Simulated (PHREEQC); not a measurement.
PHREEQC input (ion-association model, phreeqc.dat):

```
SOLUTION 1
  temp 40
  units mmol/kgw
  pH 3.58
  pe 8.4
  Na 17.7
  K 0.00971
  Ca 1.3
  Mg 8.18
  Cl 9.66
  S(6) 15.3
  Br 0.0184
  Zn 0.0123
  Fe(3) 0.794
END
```

Output:

```
Initial solution 1.

-----------------------------Solution composition------------------------------

	Elements           Molality       Moles

	Br                1.840e-05   1.840e-05
	Ca                1.300e-03   1.300e-03
	Cl                9.660e-03   9.660e-03
	Fe(3)             7.940e-04   7.940e-04
	K                 9.710e-06   9.710e-06
	Mg                8.180e-03   8.180e-03
	Na                1.770e-02   1.770e-02
	S(6)              1.530e-02   1.530e-02
	Zn                1.230e-05   1.230e-05

----------------------------Description of solution----------------------------

                                       pH  =   3.580
                                       pe  =   8.400
    Specific Conductance (µS/cm,  40°C)  = 4398
                        Density (g/cm³)  =   0.99446
                               Volume (L)  =   1.00812
                        Activity of water  =   0.999
                 Ionic strength (mol/kgw)  =   4.666e-02
                       Mass of water (kg)  =   1.000e+00
                 Total alkalinity (eq/kg)  =  -1.219e-03
                       Temperature (°C)  =  40.00
                  Electrical balance (eq)  =  -1.571e-03
 Percent error, 100*(Cat-|An|)/(Cat+|An|)  =  -2.58
                               Iterations  =   9
                                  Total H  = 1.110138e+02
                                  Total O  = 5.556831e+01

----------------------------Distribution of species----------------------------

                                               Log       Log       Log    mole V
   Species          Molality    Activity  Molality  Activity     Gamma  cm³/mol

   H+              3.082e-04   2.630e-04    -3.511    -3.580    -0.069      0.00
   OH-             1.370e-10   1.112e-10    -9.863    -9.954    -0.091     -3.54
   H2O             5.551e+01   9.992e-01     1.744    -0.000     0.000     18.16
Br            1.840e-05
   Br-             1.840e-05   1.485e-05    -4.735    -4.828    -0.093     25.20
   ZnBr+           1.649e-11   1.354e-11   -10.783   -10.868    -0.086     (0)
   ZnBr2           7.915e-17   8.000e-17   -16.102   -16.097     0.005     (0)
Ca            1.300e-03
   Ca+2            8.989e-04   4.244e-04    -3.046    -3.372    -0.326    -17.54
   CaSO4           4.000e-04   4.043e-04    -3.398    -3.393     0.005      7.96
   CaHSO4+         1.081e-06   8.876e-07    -5.966    -6.052    -0.086     (0)
   CaOH+           3.260e-13   2.676e-13   -12.487   -12.573    -0.086     (0)
Cl            9.660e-03
   Cl-             9.658e-03   7.867e-03    -2.015    -2.104    -0.089     18.48
   FeCl+2          1.687e-06   7.826e-07    -5.773    -6.106    -0.334     (0)
   ZnCl+           1.688e-07   1.378e-07    -6.773    -6.861    -0.088     -1.84
   FeCl2+          2.119e-08   1.749e-08    -7.674    -7.757    -0.083     (0)
   ZnCl2           1.189e-09   1.202e-09    -8.925    -8.920     0.005     77.90
   ZnCl3-          1.416e-11   1.156e-11   -10.849   -10.937    -0.088     17.90
   FeCl3           1.361e-11   1.376e-11   -10.866   -10.862     0.005     (0)
   ZnOHCl          3.394e-12   3.430e-12   -11.469   -11.465     0.005     (0)
   ZnCl4-2         1.100e-13   5.104e-14   -12.958   -13.292    -0.334    147.56
Fe(3)         7.940e-04
   Fe(OH)2+        3.108e-04   2.575e-04    -3.508    -3.589    -0.082     (0)
   FeOH+2          2.567e-04   1.191e-04    -3.590    -3.924    -0.334     (0)
   FeSO4+          1.837e-04   1.516e-04    -3.736    -3.819    -0.083     (0)
   Fe(SO4)2-       2.057e-05   1.688e-05    -4.687    -4.773    -0.086     (0)
   Fe+3            8.732e-06   2.095e-06    -5.059    -5.679    -0.620     (0)
   Fe2(OH)2+4      4.986e-06   2.116e-07    -5.302    -6.675    -1.372     (0)
   FeCl+2          1.687e-06   7.826e-07    -5.773    -6.106    -0.334     (0)
   Fe3(OH)4+5      4.248e-07   3.048e-09    -6.372    -8.516    -2.144     (0)
   FeHSO4+2        2.424e-07   1.100e-07    -6.615    -6.958    -0.343     (0)
   Fe(OH)3         2.323e-07   2.348e-07    -6.634    -6.629     0.005     (0)
   FeCl2+          2.119e-08   1.749e-08    -7.674    -7.757    -0.083     (0)
   FeCl3           1.361e-11   1.376e-11   -10.866   -10.862     0.005     (0)
   Fe(OH)4-        1.743e-12   1.444e-12   -11.759   -11.840    -0.082     (0)
H(0)          1.332e-27
   H2              6.662e-28   6.734e-28   -27.176   -27.172     0.005     28.59
K             9.710e-06
   K+              9.313e-06   7.573e-06    -5.031    -5.121    -0.090      9.57
   KSO4-           3.965e-07   3.286e-07    -6.402    -6.483    -0.082     34.52
Mg            8.180e-03
   Mg+2            4.597e-03   2.222e-03    -2.338    -2.653    -0.316    -21.82
   MgSO4           3.583e-03   3.622e-03    -2.446    -2.441     0.005      6.30
   MgOH+           1.330e-10   1.113e-10    -9.876    -9.954    -0.077     (0)
Na            1.770e-02
   Na+             1.725e-02   1.422e-02    -1.763    -1.847    -0.084     -0.59
   NaSO4-          4.532e-04   3.755e-04    -3.344    -3.425    -0.082     14.75
   NaOH            1.565e-22   1.582e-22   -21.806   -21.801     0.005     (0)
O(0)          7.382e-34
   O2              3.691e-34   3.731e-34   -33.433   -33.428     0.005     31.40
S(6)          1.530e-02
   SO4-2           1.042e-02   4.813e-03    -1.982    -2.318    -0.335     16.58
   MgSO4           3.583e-03   3.622e-03    -2.446    -2.441     0.005      6.30
   NaSO4-          4.532e-04   3.755e-04    -3.344    -3.425    -0.082     14.75
   CaSO4           4.000e-04   4.043e-04    -3.398    -3.393     0.005      7.96
   HSO4-           2.119e-04   1.739e-04    -3.674    -3.760    -0.086     41.20
   FeSO4+          1.837e-04   1.516e-04    -3.736    -3.819    -0.083     (0)
   Fe(SO4)2-       2.057e-05   1.688e-05    -4.687    -4.773    -0.086     (0)
   ZnSO4           4.319e-06   4.366e-06    -5.365    -5.360     0.005     19.74
   CaHSO4+         1.081e-06   8.876e-07    -5.966    -6.052    -0.086     (0)
   KSO4-           3.965e-07   3.286e-07    -6.402    -6.483    -0.082     34.52
   Zn(SO4)2-2      3.371e-07   1.530e-07    -6.472    -6.815    -0.343     -1.77
   FeHSO4+2        2.424e-07   1.100e-07    -6.615    -6.958    -0.343     (0)
Zn            1.230e-05
   Zn+2            7.474e-06   3.467e-06    -5.126    -5.460    -0.334    -25.74
   ZnSO4           4.319e-06   4.366e-06    -5.365    -5.360     0.005     19.74
   Zn(SO4)2-2      3.371e-07   1.530e-07    -6.472    -6.815    -0.343     -1.77
   ZnCl+           1.688e-07   1.378e-07    -6.773    -6.861    -0.088     -1.84
   ZnCl2           1.189e-09   1.202e-09    -8.925    -8.920     0.005     77.90
   ZnOH+           5.198e-11   4.266e-11   -10.284   -10.370    -0.086     (0)
   ZnBr+           1.649e-11   1.354e-11   -10.783   -10.868    -0.086     (0)
   ZnCl3-          1.416e-11   1.156e-11   -10.849   -10.937    -0.088     17.90
   ZnOHCl          3.394e-12   3.430e-12   -11.469   -11.465     0.005     (0)
   ZnCl4-2         1.100e-13   5.104e-14   -12.958   -13.292    -0.334    147.56
   Zn(OH)2         6.231e-16   6.298e-16   -15.205   -15.201     0.005     (0)
   ZnBr2           7.915e-17   8.000e-17   -16.102   -16.097     0.005     (0)
   Zn(OH)3-        9.217e-24   7.566e-24   -23.035   -23.121    -0.086     (0)
   Zn(OH)4-2       1.004e-32   4.555e-33   -31.998   -32.342    -0.343     (0)

------------------------------Saturation indices-------------------------------

  Phase               SI** log IAP   log K(313 K,   1 atm)

  Fe(OH)3(a)        0.17      5.06    4.89  Fe(OH)3
  Goethite          6.57      5.06   -1.51  FeOOH
  Gypsum           -1.09     -5.69   -4.60  CaSO4:2H2O
  H2(g)           -24.04    -27.17   -3.13  H2
  H2O(g)           -1.14     -0.00    1.14  H2O
  Halite           -5.53     -3.95    1.58  NaCl
  Hematite         15.21     10.12   -5.09  Fe2O3
  Jarosite-K        4.99     -5.31  -10.31  KFe3(SO4)2(OH)6
  O2(g)           -30.44    -33.43   -2.98  O2
  Sylvite          -8.20     -7.22    0.97  KCl
  Zn(OH)2(e)       -9.80      1.70   11.50  Zn(OH)2

**For a gas, SI = log10(fugacity). Fugacity = pressure * phi / 1 atm.
  For ideal gases, phi = 1.
```

No solid was allowed to form. Saturation is exceeded, for instance for Jarosite-K, Hematite (slow to form); the values hold only as long as no solid forms. Species that the database lacks are ignored. At this temperature some constants are extrapolated from 25 °C, and those without enthalpy data are left unchanged. Rows of some solids may be left out of the saturation table. Solids whose constants lack an enthalpy keep their 25 °C log K in the table.
